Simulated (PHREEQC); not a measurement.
Part of a PHREEQC output (ion-association model, wateq4f.dat) (species under 1e-09 mol/kgw left out):

```
Initial solution 1.

-----------------------------Solution composition------------------------------

	Elements           Molality       Moles

	Al                1.300e-02   1.300e-02
	Cl                3.900e-02   3.900e-02
	Mn(2)             2.600e-02   2.600e-02
	S(6)              8.600e-02   8.600e-02

----------------------------Description of solution----------------------------

                                       pH  =   1.233      Charge balance
                                       pe  =   4.000
                        Activity of water  =   0.996
                 Ionic strength (mol/kgw)  =   1.723e-01
                       Mass of water (kg)  =   1.000e+00
                 Total alkalinity (eq/kg)  =  -1.200e-01
                       Temperature (°C)  =  25.00
                  Electrical balance (eq)  =   2.872e-11
 Percent error, 100*(Cat-|An|)/(Cat+|An|)  =   0.00
                               Iterations  =  11
                                  Total H  = 1.111324e+02
                                  Total O  = 5.585022e+01

----------------------------Distribution of species----------------------------

                                               Log       Log       Log    mole V
   Species          Molality    Activity  Molality  Activity     Gamma  cm³/mol

   H+              7.271e-02   5.842e-02    -1.138    -1.233    -0.095      0.00
   H2O             5.551e+01   9.963e-01     1.744    -0.002     0.000     18.07
Al            1.300e-02
   AlSO4+          8.789e-03   6.497e-03    -2.056    -2.187    -0.131     (0)
   Al+3            2.399e-03   3.346e-04    -2.620    -3.475    -0.856     (0)
   Al(SO4)2-       1.707e-03   1.262e-03    -2.768    -2.899    -0.131     (0)
   AlHSO4+2        1.047e-04   3.366e-05    -3.980    -4.473    -0.493     (0)
   AlOH+2          1.743e-07   5.668e-08    -6.759    -7.247    -0.488     (0)
Cl            3.900e-02
   Cl-             3.804e-02   2.751e-02    -1.420    -1.561    -0.141     (0)
   MnCl+           9.443e-04   7.067e-04    -3.025    -3.151    -0.126     (0)
   MnCl2           8.156e-06   8.486e-06    -5.089    -5.071     0.017     (0)
   MnCl3-          8.592e-08   6.430e-08    -7.066    -7.192    -0.126     (0)
Mn(2)         2.600e-02
   Mn+2            1.843e-02   6.305e-03    -1.734    -2.200    -0.466     (0)
   MnSO4           6.618e-03   6.886e-03    -2.179    -2.162     0.017     (0)
   MnCl+           9.443e-04   7.067e-04    -3.025    -3.151    -0.126     (0)
   MnCl2           8.156e-06   8.486e-06    -5.089    -5.071     0.017     (0)
   MnCl3-          8.592e-08   6.430e-08    -7.066    -7.192    -0.126     (0)
S(6)          8.600e-02
   HSO4-           4.718e-02   3.488e-02    -1.326    -1.457    -0.131     (0)
   SO4-2           1.989e-02   6.141e-03    -1.701    -2.212    -0.510     (0)
   AlSO4+          8.789e-03   6.497e-03    -2.056    -2.187    -0.131     (0)
   MnSO4           6.618e-03   6.886e-03    -2.179    -2.162     0.017     (0)
   Al(SO4)2-       1.707e-03   1.262e-03    -2.768    -2.899    -0.131     (0)
   AlHSO4+2        1.047e-04   3.366e-05    -3.980    -4.473    -0.493     (0)

------------------------------Saturation indices-------------------------------

  Phase               SI** log IAP   log K(298 K,   1 atm)

  Al(OH)3(a)      -10.58      0.22   10.80  Al(OH)3
  Basaluminite    -26.50     -3.80   22.70  Al4(OH)10SO4
  Birnessite      -32.87     10.73   43.60  MnO2
  Boehmite         -8.36      0.22    8.58  AlOOH
  Diaspore         -6.66      0.22    6.88  AlOOH
  Gibbsite         -7.89      0.22    8.11  Al(OH)3
  H2(g)           -10.47    -13.62   -3.15  H2
  H2O(g)           -1.51     -0.00    1.51  H2O
  Hausmannite     -49.77     11.26   61.03  Mn3O4
  Jurbanite        -1.23     -4.46   -3.23  AlOHSO4
  Manganite       -19.84      5.50   25.34  MnOOH
  MnCl2:4H2O       -8.04     -5.33    2.71  MnCl2:4H2O
  MnSO4            -7.08     -4.41    2.67  MnSO4
  Nsutite         -31.83     10.73   42.56  MnO2
  O2(g)           -62.26    -65.15   -2.89  O2
  Pyrochroite     -14.94      0.26   15.20  Mn(OH)2
  Pyrolusite      -30.65     10.73   41.38  MnO2

**For a gas, SI = log10(fugacity). Fugacity = pressure * phi / 1 atm.
  For ideal gases, phi = 1.
```

Q: What share of the Al does its main species hold, and what mean charge does dissolved Al carry?

A: AlSO4+ holds 68 % of the Al; over all its species the charge per Al is 1.11.

No solid was allowed to form. Complexes and solids missing from the database can't appear. Rows of some solids may be left out of the saturation table. The pe isn't typed and stays at its default of 4, so the indices of metals, sulfur and redox gases mean little.
